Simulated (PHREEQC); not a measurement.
Part of a PHREEQC output (ion-association model, phreeqc.dat) (species under 1e-09 mol/kgw left out):

```
Initial solution 1.

-----------------------------Solution composition------------------------------

	Elements           Molality       Moles

	B                 1.000e-03   1.000e-03
	Cl                1.887e-02   1.887e-02
	Cu(2)             9.400e-03   9.400e-03

----------------------------Description of solution----------------------------

                                       pH  =   4.201      Charge balance
                                       pe  =   4.000
    Specific Conductance (µS/cm,  20°C)  = 1878
                        Density (g/cm³)  =   0.99939
                               Volume (L)  =   1.00194
                        Activity of water  =   1.000
                 Ionic strength (mol/kgw)  =   2.786e-02
                       Mass of water (kg)  =   1.000e+00
                 Total alkalinity (eq/kg)  =  -7.000e-05
                       Temperature (°C)  =  20.00
                  Electrical balance (eq)  =   2.837e-13
 Percent error, 100*(Cat-|An|)/(Cat+|An|)  =   0.00
                               Iterations  =  10
                                  Total H  = 1.110155e+02
                                  Total O  = 5.550922e+01

----------------------------Distribution of species----------------------------

                                               Log       Log       Log    mole V
   Species          Molality    Activity  Molality  Activity     Gamma  cm³/mol

   H+              7.167e-05   6.292e-05    -4.145    -4.201    -0.057      0.00
   H2O             5.551e+01   9.995e-01     1.744    -0.000     0.000     18.05
B             1.000e-03
   H3BO3           1.000e-03   1.006e-03    -3.000    -2.997     0.003     38.83
   H2BO3-          9.813e-09   8.389e-09    -8.008    -8.076    -0.068     (0)
Cl            1.887e-02
   Cl-             1.867e-02   1.589e-02    -1.729    -1.799    -0.070     18.03
   CuCl+           2.003e-04   1.707e-04    -3.698    -3.768    -0.069      2.15
   CuCl2           1.370e-06   1.379e-06    -5.863    -5.860     0.003     24.79
Cu(2)         9.400e-03
   Cu+2            9.197e-03   5.121e-03    -2.036    -2.291    -0.254    -26.21
   CuCl+           2.003e-04   1.707e-04    -3.698    -3.768    -0.069      2.15
   CuCl2           1.370e-06   1.379e-06    -5.863    -5.860     0.003     24.79
   CuOH+           9.542e-07   8.136e-07    -6.020    -6.090    -0.069     (0)
   Cu2(OH)2+2      3.274e-07   1.748e-07    -6.485    -6.757    -0.272     (0)
   Cu(OH)2         2.683e-08   2.700e-08    -7.571    -7.569     0.003     (0)

------------------------------Saturation indices-------------------------------

  Phase               SI** log IAP   log K(293 K,   1 atm)

  H2(g)           -16.44    -19.53   -3.09  H2
  H2O(g)           -1.63     -0.00    1.63  H2O
  O2(g)           -52.11    -54.96   -2.85  O2

**For a gas, SI = log10(fugacity). Fugacity = pressure * phi / 1 atm.
  For ideal gases, phi = 1.
```

Task: What share of the Cl does its main species hold, and what mean charge does dissolved Cl carry?

Result: Cl- holds 99 % of the Cl; over all its species the charge per Cl is -0.98.

No solid was allowed to form. Species that the database lacks are ignored. Rows of some solids may be left out of the saturation table. The pe isn't typed and stays at its default of 4, so the indices of metals, sulfur and redox gases mean little.
